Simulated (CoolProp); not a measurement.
The fluid at 293.15 K and 5.97 MPa is throttled through a valve to 3.12 MPa with no heat exchange. The same conditions are run with several fluids, on thermodynamics alone (safety and materials aside).

Values from CoolProp's reference Helmholtz-energy equation of state of each fluid (CHF3 (R23): Penoncello 2003; o-xylene: Zhou 2012; R236FA: Pan 2012; tetrahydrofuran: Fiedler 2023; R123: Younglove 1994).

Task: Rank CHF3 (R23), o-xylene, R236FA, tetrahydrofuran, R123 by temperature change (K), highest first.

Result: o-xylene (+1.3), tetrahydrofuran (+1.2), R123 (+1.0), R236FA (+0.6), CHF3 (R23) (-11.5)

```
fluid                                 final phase  final density (kg/m³)
---------------  --------------------------------  ---------------------
CHF3 (R23)       two-phase, vapour fraction 0.145                    557
o-xylene                                   liquid                    881
R236FA                                     liquid                   1390
tetrahydrofuran                            liquid                    889
R123                                       liquid                   1480
```
